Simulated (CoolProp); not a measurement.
The fluid at 293.15 K and 0.033 MPa is throttled through a valve to 0.0217 MPa with no heat exchange. The same conditions are run with several fluids, on thermodynamics alone (safety and materials aside).

The numbers come from the reference Helmholtz-energy equation of state of each fluid (n-perfluoropentane: Gao 2022; c-C4F8 (RC318): Platzer 1990; CHF3 (R23): Penoncello 2003; hydrogen chloride: Thol 2018; R1233zd(E): Akasaka 2022) in CoolProp. The equations of Platzer and Polt are older, rougher fits.

| fluid | temperature change (K) | final density (kg/m³) |
|---|---|---|
| n-perfluoropentane | -0.2 | … |
| c-C4F8 (RC318) | -0.2 | … |
| CHF3 (R23) | -0.2 | … |
| hydrogen chloride | -0.2 | … |
| R1233zd(E) | … | 1.17 |

**Question.** Some entries are withheld; supply them.

**Answer.** 
- n-perfluoropentane, final density (kg/m³): 2.60
- c-C4F8 (RC318), final density (kg/m³): 1.79
- CHF3 (R23), final density (kg/m³): 0.625
- hydrogen chloride, final density (kg/m³): 0.325
- R1233zd(E), temperature change (K): -0.4
